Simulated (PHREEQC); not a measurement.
PHREEQC input (ion-association model, phreeqc.dat):

```
SOLUTION 1
  temp 25
  units mol/kgw
  pH 7 charge
  C(4) 0.078
  K 0.078
  S(6) 0.000486
  Na 0.002672
  Cl 0.0017
END
```

Output:

```
Initial solution 1.

-----------------------------Solution composition------------------------------

	Elements           Molality       Moles

	C(4)              7.800e-02   7.800e-02
	Cl                1.700e-03   1.700e-03
	K                 7.800e-02   7.800e-02
	Na                2.672e-03   2.672e-03
	S(6)              4.860e-04   4.860e-04

----------------------------Description of solution----------------------------

                                       pH  =   8.139      Charge balance
                                       pe  =   4.000
    Specific Conductance (µS/cm,  25°C)  = 8056
                        Density (g/cm³)  =   1.00229
                               Volume (L)  =   1.00566
                        Activity of water  =   0.997
                 Ionic strength (mol/kgw)  =   8.185e-02
                       Mass of water (kg)  =   1.000e+00
                 Total alkalinity (eq/kg)  =   7.800e-02
                       Total CO2 (mol/kg)  =   7.800e-02
                       Temperature (°C)  =  25.00
                  Electrical balance (eq)  =  -4.608e-12
 Percent error, 100*(Cat-|An|)/(Cat+|An|)  =  -0.00
                               Iterations  =   6
                                  Total H  = 1.110885e+02
                                  Total O  = 5.574118e+01

----------------------------Distribution of species----------------------------

                                               Log       Log       Log    mole V
   Species          Molality    Activity  Molality  Activity     Gamma  cm³/mol

   OH-             1.788e-06   1.389e-06    -5.748    -5.857    -0.110     -3.78
   H+              8.718e-09   7.267e-09    -8.060    -8.139    -0.079      0.00
   H2O             5.551e+01   9.973e-01     1.744    -0.001     0.000     18.07
C(4)          7.800e-02
   HCO3-           7.598e-02   6.080e-02    -1.119    -1.216    -0.097     25.11
   CO2             9.775e-04   9.961e-04    -3.010    -3.002     0.008     34.43
   CO3-2           9.568e-04   3.923e-04    -3.019    -3.406    -0.387     -4.27
   NaHCO3          6.901e-05   7.032e-05    -4.161    -4.153     0.008      1.80
   NaCO3-          1.896e-05   1.503e-05    -4.722    -4.823    -0.101     -0.41
   (CO2)2          1.787e-08   1.821e-08    -7.748    -7.740     0.008     68.87
Cl            1.700e-03
   Cl-             1.700e-03   1.328e-03    -2.770    -2.877    -0.107     18.31
H(0)          7.338e-28
   H2              3.669e-28   3.739e-28   -27.435   -27.427     0.008     28.61
K             7.800e-02
   K+              7.792e-02   6.068e-02    -1.108    -1.217    -0.109      9.22
   KSO4-           8.463e-05   6.773e-05    -4.072    -4.169    -0.097     34.34
Na            2.672e-03
   Na+             2.582e-03   2.057e-03    -2.588    -2.687    -0.099     -1.13
   NaHCO3          6.901e-05   7.032e-05    -4.161    -4.153     0.008      1.80
   NaCO3-          1.896e-05   1.503e-05    -4.722    -4.823    -0.101     -0.41
   NaSO4-          2.046e-06   1.637e-06    -5.689    -5.786    -0.097     16.03
   NaOH            2.803e-19   2.857e-19   -18.552   -18.544     0.008     (0)
O(0)          5.820e-38
   O2              2.910e-38   2.966e-38   -37.536   -37.528     0.008     30.40
S(6)          4.860e-04
   SO4-2           3.993e-04   1.588e-04    -3.399    -3.799    -0.400     15.47
   KSO4-           8.463e-05   6.773e-05    -4.072    -4.169    -0.097     34.34
   NaSO4-          2.046e-06   1.637e-06    -5.689    -5.786    -0.097     16.03
   HSO4-           1.416e-10   1.122e-10    -9.849    -9.950    -0.101     40.51

------------------------------Saturation indices-------------------------------

  Phase               SI** log IAP   log K(298 K,   1 atm)

  CO2(g)           -1.53     -3.00   -1.47  CO2
  H2(g)           -24.33    -27.43   -3.10  H2
  H2O(g)           -1.50     -0.00    1.50  H2O
  Halite           -7.13     -5.56    1.57  NaCl
  O2(g)           -34.64    -37.53   -2.89  O2
  Sylvite          -4.99     -4.09    0.90  KCl

**For a gas, SI = log10(fugacity). Fugacity = pressure * phi / 1 atm.
  For ideal gases, phi = 1.
```

This is a speciation only: nothing precipitates in the calculation. Rows of some solids may be left out of the saturation table. The pe isn't typed and stays at its default of 4, so the indices of metals, sulfur and redox gases mean little.
